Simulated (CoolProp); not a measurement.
A single-stage vapour-compression cycle with the fluid: evaporating at 264.15 K (dew point), condensing at 314.15 K (bubble point), superheat 10 K, subcooling 8 K, compressor efficiency 0.9, no pressure losses. The same conditions are run with several fluids, on thermodynamics alone (safety and materials aside).

Model: reference Helmholtz-energy equation of state of each fluid (R1234ze(E): Thol 2016; n-perfluorobutane: Gao 2022; isobutane: Bücker 2006; carbonyl sulfide: Lemmon 2006; R142b: Lemmon 2006; dimethyl ether: Wu 2011), in CoolProp.

```csv
fluid,cooling COP,pressure ratio,discharge temperature (K),refrigerating effect (kJ/kg),volumetric capacity (kJ/m³)
R1234ze(E),3.97,5.13,[?],142,1140
n-perfluorobutane,3.52,5.71,314.1,[?],499
isobutane,4.07,4.84,[?],[?],836
carbonyl sulfide,[?],3.79,370.2,230,3230
R142b,4.13,5.28,333.2,177,826
dimethyl ether,[?],4.75,344.0,[?],1470
```

Question: Fill in the missing entries.

Answer: 
- R1234ze(E), discharge temperature (K): 325.4
- n-perfluorobutane, refrigerating effect (kJ/kg): 60.9
- isobutane, discharge temperature (K): 323.3
- isobutane, refrigerating effect (kJ/kg): 279
- carbonyl sulfide, cooling COP: 3.93
- dimethyl ether, cooling COP: 4.10
- dimethyl ether, refrigerating effect (kJ/kg): 361

The compression ends wet for: n-perfluorobutane.
